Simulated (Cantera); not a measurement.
A freely propagating, adiabatic, planar premixed flame of C₂H₆ : O₂ : N₂ = 1 : 2.92 : 11 (molar parts), equivalence ratio 1.2, unburnt at 598 K and 0.987 atm; mixture-averaged transport, grid criteria slope 0.08 and curve 0.16, no radiation.

Computed with Cantera and GRI-Mech 3.0 (53 species, 325 reactions). Burning velocities carry a grid error of a few per cent, more on coarse grids.

x: mole fraction of selected species; z is measured from the peak of heat release.

```
z (mm)   T (K)  u (m/s)   x C₂H₆     x O₂     x HCO    x N₂O   x H₂O₂     x CO₂
-------  -----  -------  -------  -------  --------  -------  -------  --------
-0.862     598     1.36   0.0669    0.195     <1e-8    <1e-8  5.85e-8   2.32e-7
-0.575     601     1.37   0.0667    0.194     <1e-8    <1e-8  9.05e-7   5.31e-6
-0.431     610     1.40   0.0663    0.193     <1e-8    <1e-8  3.87e-6   2.95e-5
-0.287       ?     1.55   0.0643    0.186     <1e-8    <1e-8  2.16e-5  0.000282
-0.144       ?     2.54   0.0452    0.148   1.51e-6    <1e-8  6.62e-5   0.00376
-0.0719      ?     3.64   0.0185    0.103   3.51e-5  1.56e-8  2.72e-5    0.0102
0            ?     4.67  0.00123   0.0552  0.000102  3.14e-8  2.00e-6    0.0212
0.0719    2037     5.13  6.59e-6   0.0263   3.92e-5  4.53e-8  3.38e-7    0.0338
0.144     2085     5.24    <1e-8   0.0146   4.87e-6  5.28e-8  1.72e-7    0.0445
0.287     2119     5.29    <1e-8  0.00853   1.80e-7  5.26e-8  1.44e-7    0.0563
0.575     2157     5.36    <1e-8  0.00656   1.28e-7  4.93e-8  1.21e-7    0.0622
1.15      2206     5.47    <1e-8  0.00517   9.95e-8  4.80e-8  9.72e-8    0.0641
2.30      2263     5.59    <1e-8  0.00361   7.00e-8  4.70e-8  7.33e-8    0.0657
```

What belongs in the gaps?


- -0.287, T (K): 668
- -0.144, T (K): 1065
- -0.0719, T (K): 1482
- 0, T (K): 1862
